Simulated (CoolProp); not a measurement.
The fluid at 288 K and 0.834 MPa flows at 0.12 m/s in a round tube of 10 mm bore and 15 µm roughness, fully developed (64/Re and Nu = 3.66 if laminar; Colebrook and Gnielinski if turbulent). The same conditions are run with several fluids, on thermodynamics alone (safety and materials aside).

The numbers come from the reference Helmholtz-energy equation of state of each fluid (R1234yf: Lemmon 2022; R134a: Tillner-Roth 1994; n-decane: Lemmon 2006; R152A: Outcalt 1996) in CoolProp.

Q: Rank R1234yf, R134a, n-decane, R152A by Reynolds number, highest first.

A: R1234yf (8170), R134a (6720), R152A (6080), n-decane (883)

```json
[
 {"fluid": "R1234yf", "Darcy friction factor": "0.0346", "pressure drop (Pa/m)": "28.2", "heat-transfer coefficient (W/(m² K))": "342", "mass flow (kg/h)": "38.3"},
 {"fluid": "R134a", "Darcy friction factor": "0.0363", "pressure drop (Pa/m)": "32.5", "heat-transfer coefficient (W/(m² K))": "371", "mass flow (kg/h)": "42.3"},
 {"fluid": "n-decane", "Darcy friction factor": "0.0724", "pressure drop (Pa/m)": "38.3", "heat-transfer coefficient (W/(m² K))": "48.5", "mass flow (kg/h)": "24.9"},
 {"fluid": "R152A", "Darcy friction factor": "0.0372", "pressure drop (Pa/m)": "24.8", "heat-transfer coefficient (W/(m² K))": "388", "mass flow (kg/h)": "31.4"}
]
```

Transport values come from each fluid's own correlations; those of R1234yf, R134a, R152A are estimates that may be off by 10 % or more.
